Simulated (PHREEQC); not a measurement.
Part of a PHREEQC output (ion-association model, phreeqc.dat) (species under 1e-09 mol/kgw left out):

```
Initial solution 1.

-----------------------------Solution composition------------------------------

	Elements           Molality       Moles

	Ca                1.886e-03   1.886e-03
	Cl                2.042e-03   2.042e-03
	Fe(3)             6.482e-06   6.482e-06
	K                 2.527e-04   2.527e-04
	Mg                1.283e-04   1.283e-04
	Na                1.970e-03   1.970e-03
	S(6)              2.956e-03   2.956e-03

----------------------------Description of solution----------------------------

                                       pH  =   3.370
                                       pe  =   9.500
    Specific Conductance (µS/cm,  20°C)  = 829
                        Density (g/cm³)  =   0.99865
                               Volume (L)  =   1.00185
                        Activity of water  =   1.000
                 Ionic strength (mol/kgw)  =   1.087e-02
                       Mass of water (kg)  =   1.000e+00
                 Total alkalinity (eq/kg)  =  -5.468e-04
                       Temperature (°C)  =  20.00
                  Electrical balance (eq)  =  -1.149e-03
 Percent error, 100*(Cat-|An|)/(Cat+|An|)  =  -8.66
                               Iterations  =   4
                                  Total H  = 1.110130e+02
                                  Total O  = 5.551805e+01

----------------------------Distribution of species----------------------------

                                               Log       Log       Log    mole V
   Species          Molality    Activity  Molality  Activity     Gamma  cm³/mol

   H+              4.681e-04   4.266e-04    -3.330    -3.370    -0.040      0.00
   H2O             5.551e+01   9.998e-01     1.744    -0.000     0.000     18.05
Ca            1.886e-03
   Ca+2            1.585e-03   1.051e-03    -2.800    -2.978    -0.178    -17.99
   CaSO4           3.007e-04   3.015e-04    -3.522    -3.521     0.001      7.30
   CaHSO4+         8.777e-07   7.893e-07    -6.057    -6.103    -0.046     (0)
Cl            2.042e-03
   Cl-             2.042e-03   1.834e-03    -2.690    -2.737    -0.047     17.97
   FeCl+2          1.001e-08   6.610e-09    -8.000    -8.180    -0.180     (0)
Fe(3)         6.482e-06
   FeSO4+          2.554e-06   2.303e-06    -5.593    -5.638    -0.045     (0)
   FeOH+2          2.382e-06   1.573e-06    -5.623    -5.803    -0.180     (0)
   Fe(OH)2+        1.115e-06   1.007e-06    -5.953    -5.997    -0.045     (0)
   Fe+3            3.234e-07   1.402e-07    -6.490    -6.853    -0.363     (0)
   Fe(SO4)2-       9.204e-08   8.277e-08    -7.036    -7.082    -0.046     (0)
   FeCl+2          1.001e-08   6.610e-09    -8.000    -8.180    -0.180     (0)
   FeHSO4+2        4.045e-09   2.645e-09    -8.393    -8.578    -0.184     (0)
K             2.527e-04
   K+              2.500e-04   2.244e-04    -3.602    -3.649    -0.047      8.90
   KSO4-           2.679e-06   2.418e-06    -5.572    -5.617    -0.045     34.03
Mg            1.283e-04
   Mg+2            1.044e-04   6.970e-05    -3.981    -4.157    -0.175    -21.42
   MgSO4           2.396e-05   2.402e-05    -4.620    -4.619     0.001      5.63
Na            1.970e-03
   Na+             1.955e-03   1.761e-03    -2.709    -2.754    -0.045     -1.66
   NaSO4-          1.587e-05   1.432e-05    -4.800    -4.844    -0.045     14.48
S(6)          2.956e-03
   SO4-2           2.540e-03   1.676e-03    -2.595    -2.776    -0.181     14.06
   CaSO4           3.007e-04   3.015e-04    -3.522    -3.521     0.001      7.30
   HSO4-           6.946e-05   6.247e-05    -4.158    -4.204    -0.046     39.97
   MgSO4           2.396e-05   2.402e-05    -4.620    -4.619     0.001      5.63
   NaSO4-          1.587e-05   1.432e-05    -4.800    -4.844    -0.045     14.48
   KSO4-           2.679e-06   2.418e-06    -5.572    -5.617    -0.045     34.03
   FeSO4+          2.554e-06   2.303e-06    -5.593    -5.638    -0.045     (0)
   CaHSO4+         8.777e-07   7.893e-07    -6.057    -6.103    -0.046     (0)
   Fe(SO4)2-       9.204e-08   8.277e-08    -7.036    -7.082    -0.046     (0)
   FeHSO4+2        4.045e-09   2.645e-09    -8.393    -8.578    -0.184     (0)

------------------------------Saturation indices-------------------------------

  Phase               SI** log IAP   log K(293 K,   1 atm)

  Fe(OH)3(a)       -1.63      3.26    4.89  Fe(OH)3
  Goethite          4.08      3.26   -0.82  FeOOH
  Gypsum           -1.17     -5.75   -4.58  CaSO4:2H2O
  H2(g)           -25.78    -28.87   -3.09  H2
  H2O(g)           -1.63     -0.00    1.63  H2O
  Halite           -7.06     -5.49    1.57  NaCl
  Hematite         10.14      6.51   -3.62  Fe2O3
  Jarosite-K       -0.72     -9.54   -8.82  KFe3(SO4)2(OH)6
  O2(g)           -33.43    -36.29   -2.85  O2
  Sylvite          -7.26     -6.39    0.87  KCl

**For a gas, SI = log10(fugacity). Fugacity = pressure * phi / 1 atm.
  For ideal gases, phi = 1.
```

### Question
What share of the S does its main species hold, and what mean charge does dissolved S carry?

### Answer
SO4-2 holds 86 % of the S; over all its species the charge per S is -1.75.

Precipitation was switched off in this run. The solution is supersaturated, for example in Hematite (slow to form), Goethite (slow to form), so a real one may precipitate; this is no full list. Complexes and solids missing from the database can't appear. Rows of some solids may be left out of the saturation table.
